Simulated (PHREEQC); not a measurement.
Predominance of Al at 25 °C: total Al 8e-08 mol/kgw, in an inert sodium salt; pH is set by adding NaOH or an inert acid, and the ionic strength runs from 0.10 to 0.23 mol/kgw over the map. No CO2 enters from the air. The second axis is log10 of total F in mol/kgw; Al is present as Al, under 0.21 atm of O2. Solids allowed: Gibbsite. Others were left out.  Each point names the form that holds most of the Al.

Computed with PHREEQC (ion-association model, wateq4f.dat).

At log total F = -6.6, how does the predominant form change with pH (grid from 1 to 9, step 0.5)?

Al+3 at pH 1 to 5; Al(OH)2+ at pH 5.5; Gibbsite (solid) at pH 6 to 7; Al(OH)4- at pH 7.5 to 9.

At log total F = -2.6, how does the predominant form change with pH (grid from 1 to 9, step 0.5)?

AlF2+ at pH 1 to 1.5; AlF3 (aq) at pH 2 to 7.5; Al(OH)4- at pH 8 to 9.

Phases and species missing from the database can't appear, and slow reactions may keep a real system off this map. Fluoro complexes past AlF4- and FeF3 are missing from the database.
